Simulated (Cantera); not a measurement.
A perfectly stirred reactor is fed with CH₄ : CO₂ : H₂ : N₂ = 1 : 0.67 : 0.57 : 0.035 (molar parts), at 1500 Torr; it is held at 1598 K, and followed from long to short residence time.

Cantera simulation using GRI-Mech 3.0 (53 species, 325 reactions); the numbers are that mechanism's predictions, not measurements.

One state of this run: x CH₄ = 0.366; x CO₂ = 0.254; x H₂ = 0.285; x H₂O₂ = <1e-12; x O = 2.53e-12. x: mole fraction; the columns are a selection and need not sum to one.

**Question.** Which value of τ (s) does it belong to?
A) 0.012
B) 2.0
C) 0.26
D) 0.0015

**Answer.** A, 0.012
